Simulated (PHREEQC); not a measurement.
# Acid mine or pickling water (model solution)

A made-up water analysis in mg/kgw, 8.2 °C, pH 3.81, pe 10.9:

```csv
constituent,mg/kgw
Na,3.97
K,58.6
Ca,80.2
Mg,46.2
Cl,21.5
S(6) as SO4,318
Mn(2),1.02
Cu(2),1.21
Pb,2.97
Ba,0.241
```

Valence states are taken as typed.

Equilibrium calculation in PHREEQC: ion-association model, phreeqc.dat.

Precipitation was switched off in this run.

Problem. What ionic strength, charge-balance error does the model give?

Solution. ionic strength 0.0134 mol/kgw; charge-balance error 17.4 %.

Problem. In which forms is S present?

Solution. SO4-2 82 %, CaSO4 8.9 %, MgSO4 8.2 %, HSO4- 0.6 % of the S.

Saturation is exceeded, for instance for Barite; the values hold only as long as no solid forms. At this temperature some constants are extrapolated from 25 °C, and those without enthalpy data are left unchanged.
